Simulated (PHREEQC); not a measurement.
30 mol of Sylvite (KCl) is brought to equilibrium with 1 kg of water, at 25 °C and several pressures. The system is closed to CO2. Only these solids could form: Sylvite.

Base run: PHREEQC, Pitzer model, pitzer.dat. Each further column changes one thing. The table gives dissolved K (mol/kgw).

| P (atm) | base | temperature from 25 to 60 °C | temperature from 25 to 35 °C |
|---|---|---|---|
| 1 | 4.79 | 6.12 | 5.20 |
| 50 | 4.81 | 6.13 | 5.22 |
| 200 | 4.87 | 6.17 | 5.27 |
| 300 | 4.90 | 6.20 | 5.30 |
| 400 | 4.93 | 6.23 | 5.33 |
| 500 | 4.95 | 6.25 | 5.35 |
| 800 | 5.00 | 6.31 | 5.40 |
| 1000 | 5.03 | 6.35 | 5.43 |

 Constants without temperature data keep their 25 °C values here.
